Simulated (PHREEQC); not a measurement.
PHREEQC input (ion-association model, wateq4f.dat):

```
SOLUTION_SPECIES
  PO4-3 + 3H+ = H3PO4  # constants of phreeqc.dat
    -log_k 21.721
    -delta_h -10.1 kJ
SOLUTION 1
  temp 90
  units mol/kgw
  pH 7 charge
  C(4) 0.045
  Na 0.04857
  P 3.5e-05
  Cl 0.0035
SOLUTION 2
  temp 90
  units mol/kgw
  pH 7 charge
  C(4) 0.0059
  Na 0.0059
END
SELECTED_OUTPUT 1
  -reset false
  -pH true
  -pe true
  -ionic_strength true
  -water true
  -totals C Cl Na P C(-4) C(4)
  -molalities H+ CO3-2 Cl- Na+ PO4-3 HPO4-2 H2PO4- NaHPO4- CO2 HCO3-
    NaCO3- NaHCO3 O2 OH- H3PO4
  -equilibrium_phases Halite Nahcolite Natron
PRINT
  -reset false
MIX 1
  1 1
  2 0
EQUILIBRIUM_PHASES 1
  Halite 0 0
  Nahcolite 0 0
  Natron 0 0
  O2(g) -0.68 10
END
# ... the last block is repeated for the other 10 points of share of solution B
```

Selected output (columns that matter, 9 of 11 rows; share of solution B added in front):

```
share of solution B	pH	mu	C	Cl	Na	P	m_H+	m_Cl-	m_Na+	m_HPO4-2	m_H2PO4-	m_NaHPO4-	m_CO2	m_HCO3-
0	7.6649	0.046742	0.045	0.0035	0.04857	3.5e-05	2.5778e-08	0.0035	0.046454	2.9806e-05	4.0468e-06	1.1419e-06	0.0017008	0.040925
0.1	7.6818	0.042734	0.04109	0.00315	0.044303	3.15e-05	2.4674e-08	0.00315	0.042465	2.6934e-05	3.5914e-06	9.7011e-07	0.00151	0.037501
0.2	7.7003	0.038712	0.03718	0.0028	0.040036	2.8e-05	2.3527e-08	0.0028	0.038464	2.4044e-05	3.1431e-06	8.0848e-07	0.0013248	0.034059
0.4	7.7428	0.030624	0.02936	0.0021	0.031502	2.1e-05	2.108e-08	0.0021	0.030418	1.8206e-05	2.2719e-06	5.1855e-07	0.0009736	0.027115
0.5	7.7677	0.026555	0.02545	0.00175	0.027235	1.75e-05	1.9767e-08	0.00175	0.026372	1.5254e-05	1.8516e-06	3.9192e-07	0.00080878	0.02361
0.6	7.7957	0.022468	0.02154	0.0014	0.022968	1.4e-05	1.8381e-08	0.0014	0.022308	1.2275e-05	1.4441e-06	2.7894e-07	0.00065223	0.02008
0.8	7.8647	0.01423	0.01372	0.0007	0.014434	7e-06	1.5363e-08	0.0007	0.014121	6.2206e-06	6.7833e-07	9.9962e-08	0.00036873	0.012935
0.9	7.9068	0.010072	0.00981	0.00035	0.010167	3.5e-06	1.3745e-08	0.00035	0.0099912	3.1335e-06	3.2757e-07	3.8341e-08	0.00024539	0.0093113
1	7.9491	0.0058792	0.0059	0	0.0059	0	1.2225e-08	0	0.0058309	0	0	0	0.00013827	0.0056443
```

H3PO4, which wateq4f.dat lacks, is added to it with the constant of phreeqc.dat. Away from 25 °C the constants follow the database's enthalpies or fits; those with neither stay at their 25 °C values.
